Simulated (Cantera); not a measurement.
What does this Cantera script print?

```python
import numpy as np
import cantera as ct

gas_names = """
    O3 N
""".split()
cond_names = """
    VN(s) VO(s) VO(L)
""".split()


def load(file, names, dense=False):
    # The tables refer to 1 bar. Condensed volumes are neglected.
    table = {s.name: s for s in ct.Species.list_from_file(file)}
    out = []
    for n in names:
        d = dict(table[n].input_data)
        d["thermo"] = dict(d["thermo"], **{"reference-pressure": 1e5})
        if dense:
            d["equation-of-state"] = {"model": "constant-volume", "density": "1e6 g/cm^3"}
        out.append(ct.Species.from_dict(d))
    return out


species = {s.name: s for s in load("nasa_gas.yaml", gas_names) + load("nasa_condensed.yaml", cond_names)}
# Each term lists the table entries of one substance; the one whose range holds T is used.
reactions = {
    '3 VN + O3(g) = 3 VO + 3 N(g)':
        [(-3, ['VN(s)']), (-1, ['O3']), (3, ['VO(s)', 'VO(L)']), (3, ['N'])],
}


def pick(names, T):
    return next(species[n] for n in names if species[n].thermo.min_temp <= T <= species[n].thermo.max_temp)


results = []
for label, terms in reactions.items():
    print(label)
    print("     T/K   dH/kJ  dS/(J/K)   dG/kJ   log10 K")
    for T in [300, 650, 850, 1050, 1250, 1450, 1650, 1850]:
        used = [(nu, pick(names, T)) for nu, names in terms]
        dH = sum(nu * s.thermo.h(T) for nu, s in used) / 1e6
        dS = sum(nu * s.thermo.s(T) for nu, s in used) / 1e3
        dG = dH - T * dS / 1e3
        logK = -dG * 1e6 / (ct.gas_constant * T * np.log(10))
        results.append((label, T, dH, dS, dG, logK, [s.name for _, s in used]))
        print(f"{T:8g} {dH:8.1f} {dS:8.1f} {dG:8.1f} {logK:8.2f}")
```

Result:

```
3 VN + O3(g) = 3 VO + 3 N(g)
     T/K   dH/kJ  dS/(J/K)   dG/kJ   log10 K
     300    632.4    226.5    564.5   -98.28
     650    644.3    253.7    479.4   -38.52
     850    649.5    260.8    427.9   -26.30
    1050    654.9    266.4    375.2   -18.66
    1250    660.8    271.5    321.4   -13.43
    1450    667.0    276.1    266.6    -9.60
    1650    673.2    280.2    211.0    -6.68
    1850    679.4    283.7    154.6    -4.36
```

Cantera with NASA thermochemical tables; ideal gases at 1 bar, condensed phases pure. VN, VO: taken at fixed stoichiometry. Condensed species are held in their standard states even where they would react or evaporate.
